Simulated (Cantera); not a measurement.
Feed: 1 mol CuO, 17 mol CO, 0.24 mol N2, 0.75 mol CH4, held at 2273 K and 10.0 Torr.

These are equilibrium values from Cantera (NASA tables, ideal gas, pure condensed phases), not measurements of a reactor. Candidate condensed phases: C, C6H6, C7H8, C8H18, Cu, CuO, Cu(OH)2, Cu2O, H2O; 139 gas species. The numbers say what is thermodynamically allowed, not how fast it happens.

Base state: CO 0.850, H2 0.0602, Cu 0.0483, H 0.0179, N2 0.0116, CO2 0.00856, H2O 0.00334, OH 0.000154 (mole fractions); condensed: gas only.

Q: What changes in the equilibrium state with this change: temperature from 2273 K to 1723.15 K?

A: 
```
species       before     after
----------  --------  --------
CO             0.850     0.886
H2            0.0602    0.0727
Cu            0.0483    0.0160
H             0.0179  0.000426
N2            0.0116    0.0121
O            3.13e-5   4.23e-9
OH          0.000154   9.08e-7
Cu2          7.24e-6   2.17e-5
H2O          0.00334   0.00282
CO2          0.00856   0.00980
Cu(l), mol         0     0.681
```

Q: What changes in the equilibrium state with this change: pressure from 10.0 Torr to 1200 Torr?

A: 
```csv
species,before,after
CO,0.850,0.878
H2,0.0602,0.0703
Cu,0.0483,0.0248
H,0.0179,0.00176
N2,0.0116,0.0120
O,3.13e-5,2.56e-7
Cu2,7.24e-6,0.000229
"Cu(l), mol",0,0.494
```

Q: What changes in the equilibrium state with this change: CH4 from 0.75 to 0.39 mol?

A: 
```json
[
 {"species": "CO", "before": "0.850", "after": "0.864"},
 {"species": "Cu", "before": "0.0483", "after": "0.0512"},
 {"species": "H2", "before": "0.0602", "after": "0.0288"},
 {"species": "CO2", "before": "0.00856", "after": "0.0260"},
 {"species": "H", "before": "0.0179", "after": "0.0123"},
 {"species": "N2", "before": "0.0116", "after": "0.0123"},
 {"species": "NO", "before": "3.35e-6", "after": "1.03e-5"},
 {"species": "O", "before": "3.13e-5", "after": "9.37e-5"},
 {"species": "OH", "before": "0.000154", "after": "0.000318"}
]
```
